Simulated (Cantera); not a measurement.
Input: 1 mol C2F6, 0.089 mol CH4, at 2100 °C and 0.00250 bar.

These are equilibrium values from Cantera (NASA tables, ideal gas, pure condensed phases), not measurements of a reactor. Candidate condensed phases: C, C6H6, C7H8, C8H18; 95 gas species. The feed counts by its element totals alone. Gases not in the tables: C2F6 and larger saturated fluorocarbons. Kinetics and transport are ignored.

Base state: F 0.619, CF2 0.278, HF 0.0777, CF 0.0134, CF4 0.00874, CF3 0.00309, C3 2.47e-5, C2F2 1.65e-5 (mole fractions); condensed: C(graphite).

Problem. What changes in the equilibrium state with this change: pressure from 0.00250 bar to 0.0100 bar?

Solution. 
| species | before | after |
|---|---|---|
| CF2 | 0.278 | 0.420 |
| F | 0.619 | 0.381 |
| HF | 0.0777 | 0.0998 |
| CF4 | 0.00874 | 0.0799 |
| CF3 | 0.00309 | 0.0115 |
| CF | 0.0134 | 0.00823 |
| C3 | 2.47e-5 | 6.18e-6 |
| C | 1.06e-5 | 2.64e-6 |
| H | 1.44e-5 | 7.54e-6 |
| C(graphite), mol | 0.701 | 0.237 |

Problem. What changes in the equilibrium state with this change: C2F6 replaced by CHF3?

Solution. 
```json
[
 {"species": "HF", "before": "0.0777", "after": "0.502"},
 {"species": "F", "before": "0.619", "after": "0.382"},
 {"species": "CF2", "before": "0.278", "after": "0.106"},
 {"species": "CF", "before": "0.0134", "after": "0.00825"},
 {"species": "H", "before": "1.44e-5", "after": "0.000151"},
 {"species": "CF4", "before": "0.00874", "after": "0.00127"},
 {"species": "C(graphite), mol", "before": "0.701", "after": "0.776"}
]
```

Problem. What changes in the equilibrium state with this change: temperature from 2100 °C to 400 °C?

Solution. 
| species | before | after |
|---|---|---|
| CF4 | 0.00874 | 0.799 |
| HF | 0.0777 | 0.201 |
| F | 0.619 | <1e-9 |
| CF2 | 0.278 | <1e-9 |
| CF | 0.0134 | <1e-9 |
| CF3 | 0.00309 | <1e-9 |
| C3 | 2.47e-5 | <1e-9 |
| C2F2 | 1.65e-5 | <1e-9 |
| H | 1.44e-5 | <1e-9 |
| C | 1.06e-5 | <1e-9 |
| C(graphite), mol | 0.701 | 0.678 |
Condensed phases not in the tables: fluorocarbon polymer.
